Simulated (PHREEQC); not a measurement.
Solution (17 °C): 0.019 mol/kgw SrCl2, 7.5e-06 mol/kgw CO2 and 0.0075 mol/kgw MgSO4. Closed to the air; pH follows from the charge balance.

The numbers come from PHREEQC with the ion-association model, wateq4f.dat.

| quantity | before | after |
|---|---|---|
| pH | 5.83 | 7.01 |
| ionic strength (mol/kgw) | 0.0742 | 0.0742 |
| Sr+2 (mol/kgw) | 0.0168 | 0.0168 |
| SO4-2 (mol/kgw) | 0.00429 | 0.00429 |
| SrSO4 (mol/kgw) | 0.00224 | 0.00224 |
| MgSO4 (mol/kgw) | 0.000963 | 0.000963 |
| SI of Celestite (SrSO4) | +1.73 | +1.73 |
| SI of Epsomite (MgSO4:7H2O) | -3.09 | -3.09 |

**Question.** What was changed between the two runs?
A. CO2 left out
B. temperature from 17 to 10 °C
C. SrCl2 from 0.019 to 0.095 mol/kgw
D. temperature from 17 to 15 °C

**Answer.** A, CO2 left out

Precipitation was switched off in this run. Some of these states are supersaturated (in Celestite, for instance).
